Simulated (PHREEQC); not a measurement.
Predominance of Fe at 40 °C: total Fe 8e-07 mol/kgw, C(4) 0.0026, in an inert sodium salt; pH is set by adding NaOH or an inert acid, and the ionic strength runs from 0.11 to 0.16 mol/kgw over the map. No CO2 enters from the air. The second axis is log10 of total F in mol/kgw; Fe is present as Fe(3), under 0.21 atm of O2. Solids allowed: Goethite. Others were left out.  Each point names the form that holds most of the Fe.

The numbers come from PHREEQC with the ion-association model, wateq4f.dat.

```
log total F | pH from 2 to 12 in steps of 0.62
  -2.6 | 33411111111111111
 -3.02 | 23111111111111111
 -3.43 | 21111111111111111
 -3.85 | 21111111111111111
 -4.27 | 21111111111111111
 -4.68 | 11111111111111111
  -5.1 | 11111111111111111
 -5.52 | 11111111111111111
 -5.93 | 11111111111111111
 -6.35 | 11111111111111111
 -6.77 | 11111111111111111
 -7.18 | 11111111111111111
  -7.6 | 11111111111111111
```

Key: 1 = Goethite (solid), 2 = FeF+2, 3 = FeF2+, 4 = FeF3 (aq).

Phases and species missing from the database can't appear, and slow reactions may keep a real system off this map. At this temperature some constants are extrapolated from 25 °C, and those without enthalpy data are left unchanged. Fluoro complexes past AlF4- and FeF3 are missing from the database.
